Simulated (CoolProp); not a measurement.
A single-stage vapour-compression cycle with the fluid: evaporating at 298.15 K (dew point), condensing at 356.15 K (bubble point), superheat 2 K, subcooling 0 K, compressor efficiency 0.85, no pressure losses. The same conditions are run with several fluids, on thermodynamics alone (safety and materials aside).

The numbers come from the reference Helmholtz-energy equation of state of each fluid (R1336mzz(Z): McLinden 2020; benzene: Thol 2012; R113: Marx 1992; isopentane: Lemmon 2006; R152A: Outcalt 1996; propane: Lemmon 2009) in CoolProp.

**Question.** Rank R1336mzz(Z), benzene, R113, isopentane, R152A, propane by cooling COP, highest first.

**Answer.** benzene (3.71), R113 (3.33), isopentane (3.15), R1336mzz(Z) (3.04), R152A (2.94), propane (2.31)

```csv
fluid,pressure ratio,discharge temperature (K),refrigerating effect (kJ/kg),volumetric capacity (kJ/m³)
R1336mzz(Z),6.32,356.1,95.7,482
benzene,8.73,376.4,330,132
R113,6.40,356.1,97.6,336
isopentane,5.36,356.2,207,573
R152A,4.18,376.4,166,3020
propane,3.48,367.4,154,3130
```

The compression ends wet for: R1336mzz(Z); R113; isopentane.
